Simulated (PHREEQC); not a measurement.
A PHREEQC input (ion-association model, wateq4f.dat):

```
SOLUTION 1
  temp 25
  units mg/L
  pH 6.96
  pe 10.1
  Na 0.787
  K 0.0134
  Ca 1,27
  Mg 0.67
  Cl 1.58
  S(6) 3.26 as SO4
  Alkalinity 2.4 as HCO3
  Zn 0.0283
  O(0) 0.0174
  Ba 0.00778
  Sr 0.019
END
USE solution 1
EQUILIBRIUM_PHASES 1
  Celestite 0 0
  Quartz 0 0.5
  CO2(g) -3.4 10
END
```

The run finishes without an error or a warning.

Its last state differs from that of the intended input:

| quantity | as run | intended |
|---|---|---|
| ionic strength (mol/kgw) | 0.000232 | 0.000246 |
| CaSO4 (mol/kgw) | 1.45e-7 | 1.83e-7 |
| CaHCO3+ (mol/kgw) | 1.16e-8 | 1.47e-8 |
| CaCO3 (mol/kgw) | 4.49e-10 | 5.68e-10 |
| CaOH+ (mol/kgw) | 2.50e-11 | 3.17e-11 |

Q: One thing in the input isn't as intended. What explains the difference?

A: This is not unique; one that fits is The fault: a decimal comma in the Ca value. The line should read `Ca 1.27` where the input has `Ca 1,27`.
